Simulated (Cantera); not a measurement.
An adiabatic, constant-volume homogeneous reactor starts with C2H4 : O2 : N2 = 1 : 9.68 : 130 (molar parts), at 1150 K and 0.454 atm.

Detailed kinetics in Cantera: GRI-Mech 3.0 (53 species, 325 reactions). GRI-Mech 3.0 was tuned for natural gas; its chemistry of ethylene as a main component is partial and can be far from experiment.

Task: Predict: time of steepest temperature rise; temperature at 1.00 s; equilibrium temperature; x(O2) at 1.00 s; x(NO) at 1.00 s; x(H2O) at 1.00 s; x(O) at 1.00 s.

Result: 
* **time of steepest temperature rise**: 1.93 ms
* **temperature at 1.00 s**: 1506 K
* **equilibrium temperature**: 1503 K
* **x(O2) at 1.00 s**: 0.0475 (gas-phase equilibrium 0.0472)
* **x(NO) at 1.00 s**: 1.78e-6 (gas-phase equilibrium 0.000642)
* **x(H2O) at 1.00 s**: 0.0142 (gas-phase equilibrium 0.0142)
* **x(O) at 1.00 s**: 1.24e-6 (gas-phase equilibrium 1.20e-6)
